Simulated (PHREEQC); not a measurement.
Ca(OH)2 is added in steps, without added water, to 1 kg of water holding 24 mmol/kgw HF, 0.042 mmol/kgw NH4HF2 and 0.04 mmol/kgw H2SiF6, at 93 °C. O2 is buffered at 0.21 atm. The system is closed to CO2. Solids allowed: Fluorite, Portlandite, SiO2(a). Others were left out.

Base run: PHREEQC, ion-association model, wateq4f.dat. Each further column changes one thing. The table gives Ca+2 (mol/kgw).

```
Ca(OH)2 added (mol)      base  NH4HF2 from 4.2e-05 to 3.78e-05 mol/kgw  temperature from 93 to 55 °C  temperature from 93 to 75 °C  no solid may form
-------------------  --------  ---------------------------------------  ----------------------------  ----------------------------  -----------------
0                           0                                        0                             0                             0                  0
0.002031              2.88e-5                                  2.89e-5                       1.02e-5                       1.85e-5            0.00186
0.004469              3.60e-5                                  3.61e-5                       1.32e-5                       2.37e-5            0.00387
0.0065                4.61e-5                                  4.62e-5                             …                       3.11e-5            0.00540
0.008531              6.63e-5                                  6.65e-5                       2.73e-5                       4.50e-5            0.00683
0.01097              0.000141                                 0.000142                             …                      0.000108                  …
0.013                0.000992                                 0.000996                      0.000965                             …            0.00988
```

Problem. Some entries are withheld; supply them.

Solution. 
- 0.0065, temperature from 93 to 55 °C: 1.77e-5
- 0.01097, temperature from 93 to 55 °C: 7.13e-5
- 0.01097, no solid may form: 0.00843
- 0.013, temperature from 93 to 75 °C: 0.000983

At this temperature some constants are extrapolated from 25 °C, and those without enthalpy data are left unchanged. SiF6-2 is the database's only silicon fluoride. In at least one series the solution becomes supersaturated in solids that the run did not let form, among them Fluorite.
